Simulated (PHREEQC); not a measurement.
PHREEQC input (ion-association model, wateq4f.dat):

```
SOLUTION 1
  temp 25
  units mol/kgw
  pH 7 charge
  F 0.0146
  Si 0.0015
  N(-3) 0.003
  As(5) 0.007
  S(6) 0.23
END
```

Output (species under 1e-12 mol/kgw left out):

```
Initial solution 1.

-----------------------------Solution composition------------------------------

	Elements           Molality       Moles

	As(5)             7.000e-03   7.000e-03
	F                 1.460e-02   1.460e-02
	N(-3)             3.000e-03   3.000e-03
	S(6)              2.300e-01   2.300e-01
	Si                1.500e-03   1.500e-03

----------------------------Description of solution----------------------------

                                       pH  =   0.694      Charge balance
                                       pe  =   4.000
                        Activity of water  =   0.991
                 Ionic strength (mol/kgw)  =   2.904e-01
                       Mass of water (kg)  =   1.000e+00
                 Total alkalinity (eq/kg)  =  -4.786e-01
                       Temperature (°C)  =  25.00
                  Electrical balance (eq)  =   2.796e-14
 Percent error, 100*(Cat-|An|)/(Cat+|An|)  =   0.00
                               Iterations  =  14
                                  Total H  = 1.115138e+02
                                  Total O  = 5.645562e+01

----------------------------Distribution of species----------------------------

                                               Log       Log       Log    mole V
   Species          Molality    Activity  Molality  Activity     Gamma  cm³/mol

   H+              2.582e-01   2.023e-01    -0.588    -0.694    -0.106      0.00
   H2O             5.551e+01   9.914e-01     1.744    -0.004     0.000     18.07
As(5)         7.000e-03
   H3AsO4          6.756e-03   7.223e-03    -2.170    -2.141     0.029     (0)
   H2AsO4-         2.438e-04   1.790e-04    -3.613    -3.747    -0.134     (0)
   HAsO4-2         2.107e-10   6.122e-11    -9.676   -10.213    -0.537     (0)
F             1.460e-02
   HF              7.362e-03   7.871e-03    -2.133    -2.104     0.029     (0)
   SiF6-2          1.149e-03   3.001e-04    -2.940    -3.523    -0.583     (0)
   H2F2            1.510e-04   1.614e-04    -3.821    -3.792     0.029     (0)
   F-              3.835e-05   2.595e-05    -4.416    -4.586    -0.170     (0)
   HF2-            1.158e-06   7.836e-07    -5.936    -6.106    -0.170     (0)
N(-3)         3.000e-03
   NH4+            2.739e-03   2.011e-03    -2.562    -2.697    -0.134     (0)
   NH4SO4-         2.610e-04   1.866e-04    -3.583    -3.729    -0.146     (0)
   NH3             5.666e-12   5.666e-12   -11.247   -11.247     0.000     (0)
S(6)          2.300e-01
   HSO4-           2.014e-01   1.416e-01    -0.696    -0.849    -0.153     (0)
   SO4-2           2.833e-02   7.201e-03    -1.548    -2.143    -0.595     (0)
   NH4SO4-         2.610e-04   1.866e-04    -3.583    -3.729    -0.146     (0)
Si            1.500e-03
   SiF6-2          1.149e-03   3.001e-04    -2.940    -3.523    -0.583     (0)
   H4SiO4          3.507e-04   3.750e-04    -3.455    -3.426     0.029     (0)

------------------------------Saturation indices-------------------------------

  Phase               SI** log IAP   log K(298 K,   1 atm)

  As2O5(cr)       -12.50     -4.27    8.23  As2O5
  Chalcedony        0.13     -3.42   -3.55  SiO2
  Cristobalite      0.17     -3.42   -3.59  SiO2
  H2(g)            -9.39    -12.54   -3.15  H2
  H2O(g)           -1.51     -0.00    1.51  H2O
  NH3(g)          -13.02    -11.25    1.77  NH3
  O2(g)           -64.42    -67.31   -2.89  O2
  Quartz            0.56     -3.42   -3.98  SiO2
  Silicagel        -0.40     -3.42   -3.02  SiO2
  SiO2(a)          -0.71     -3.42   -2.71  SiO2

**For a gas, SI = log10(fugacity). Fugacity = pressure * phi / 1 atm.
  For ideal gases, phi = 1.
```

No solid was allowed to form. Saturation is exceeded, for instance for Quartz (slow to form), Chalcedony (slow to form); the values hold only as long as no solid forms. SiF6-2 is the database's only silicon fluoride. Rows of some solids may be left out of the saturation table. The pe isn't typed and stays at its default of 4, so the indices of metals, sulfur and redox gases mean little.
